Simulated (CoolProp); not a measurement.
The fluid at 293.15 K and 0.239 MPa flows at 0.061 m/s in a round tube of 12.7 mm bore and 15 µm roughness, fully developed (64/Re and Nu = 3.66 if laminar; Colebrook and Gnielinski if turbulent). The same conditions are run with several fluids, on thermodynamics alone (safety and materials aside).

Values from CoolProp's reference Helmholtz-energy equation of state of each fluid (nitrogen: Span 2000; R507A: Lemmon 2003; R1234ze(E): Thol 2016; ammonia: Gao 2020; CH2F2 (R32): Tillner-Roth 1997). Blends and air are pseudo-pure fits.

Question: Rank nitrogen, R507A, R1234ze(E), ammonia, CH2F2 (R32) by Reynolds number, highest first.

Answer: R1234ze(E) (759), R507A (654), CH2F2 (R32) (310), ammonia (135), nitrogen (121)

```csv
fluid,Darcy friction factor,pressure drop (Pa/m),heat-transfer coefficient (W/(m² K)),mass flow (kg/h)
nitrogen,0.529,0.213,7.35,0.0765
R507A,0.0979,0.145,3.83,0.282
R1234ze(E),0.0843,0.147,3.82,0.331
ammonia,0.475,0.119,7.11,0.0477
CH2F2 (R32),0.206,0.159,3.86,0.147
```

Transport values come from each fluid's own correlations; those of R1234ze(E), CH2F2 (R32) are estimates that may be off by 10 % or more.
